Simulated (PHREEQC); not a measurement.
PHREEQC input (ion-association model, phreeqc.dat):

```
SOLUTION 1
  temp 25
  units mol/kgw
  pH 7 charge
  Al 7.3e-05
  Na 7.3e-05
  C(4) 0.14
  K 0.28
END
```

Output:

```
Initial solution 1.

-----------------------------Solution composition------------------------------

	Elements           Molality       Moles

	Al                7.300e-05   7.300e-05
	C(4)              1.400e-01   1.400e-01
	K                 2.800e-01   2.800e-01
	Na                7.300e-05   7.300e-05

----------------------------Description of solution----------------------------

                                       pH  =  11.406      Charge balance
                                       pe  =   4.000
    Specific Conductance (µS/cm,  25°C)  = 26062
                        Density (g/cm³)  =   1.01401
                               Volume (L)  =   1.00534
                        Activity of water  =   0.993
                 Ionic strength (mol/kgw)  =   4.161e-01
                       Mass of water (kg)  =   1.000e+00
                 Total alkalinity (eq/kg)  =   2.803e-01
                       Total CO2 (mol/kg)  =   1.400e-01
                       Temperature (°C)  =  25.00
                  Electrical balance (eq)  =  -4.056e-15
 Percent error, 100*(Cat-|An|)/(Cat+|An|)  =  -0.00
                               Iterations  =  12
                                  Total H  = 1.110206e+02
                                  Total O  = 5.593046e+01

----------------------------Distribution of species----------------------------

                                               Log       Log       Log    mole V
   Species          Molality    Activity  Molality  Activity     Gamma  cm³/mol

   OH-             3.950e-03   2.557e-03    -2.403    -2.592    -0.189     -3.08
   H+              5.100e-12   3.930e-12   -11.292   -11.406    -0.113      0.00
   H2O             5.551e+01   9.928e-01     1.744    -0.003     0.000     18.07
Al            7.300e-05
   Al(OH)4-        7.300e-05   4.954e-05    -4.137    -4.305    -0.168     (0)
   Al(OH)3         9.454e-11   1.040e-10   -10.024    -9.983     0.042     (0)
   Al(OH)2+        3.980e-15   2.795e-15   -14.400   -14.554    -0.153     (0)
   AlOH+2          5.801e-21   1.412e-21   -20.236   -20.850    -0.614    -26.74
   Al+3            5.872e-27   5.627e-28   -26.231   -27.250    -1.019    -40.49
C(4)          1.400e-01
   CO3-2           1.360e-01   3.310e-02    -0.866    -1.480    -0.614     -2.76
   HCO3-           3.950e-03   2.774e-03    -2.403    -2.557    -0.153     26.22
   NaCO3-          2.758e-05   2.015e-05    -4.559    -4.696    -0.136      1.50
   NaHCO3          4.634e-08   5.100e-08    -7.334    -7.292     0.042      1.80
   CO2             2.244e-08   2.469e-08    -7.649    -7.607     0.042     34.43
   (CO2)2          1.017e-17   1.119e-17   -16.993   -16.951     0.042     68.87
H(0)          1.987e-34
   H2              9.936e-35   1.093e-34   -34.003   -33.961     0.042     28.61
K             2.800e-01
   K+              2.800e-01   1.839e-01    -0.553    -0.735    -0.183      9.51
Na            7.300e-05
   Na+             4.537e-05   3.269e-05    -4.343    -4.486    -0.142     -0.70
   NaCO3-          2.758e-05   2.015e-05    -4.559    -4.696    -0.136      1.50
   NaHCO3          4.634e-08   5.100e-08    -7.334    -7.292     0.042      1.80
   NaOH            7.595e-18   8.359e-18   -17.119   -17.078     0.042     (0)
O(0)          6.245e-25
   O2              3.122e-25   3.436e-25   -24.506   -24.464     0.042     30.40

------------------------------Saturation indices-------------------------------

  Phase               SI** log IAP   log K(298 K,   1 atm)

  Al(OH)3(a)       -3.84      6.96   10.80  Al(OH)3
  CO2(g)           -6.14     -7.61   -1.47  CO2
  Gibbsite         -1.15      6.96    8.11  Al(OH)3
  H2(g)           -30.86    -33.96   -3.10  H2
  H2O(g)           -1.51     -0.00    1.50  H2O
  O2(g)           -21.57    -24.46   -2.89  O2

**For a gas, SI = log10(fugacity). Fugacity = pressure * phi / 1 atm.
  For ideal gases, phi = 1.
```

No solid was allowed to form. Rows of some solids may be left out of the saturation table. The pe isn't typed and stays at its default of 4, so the indices of metals, sulfur and redox gases mean little.
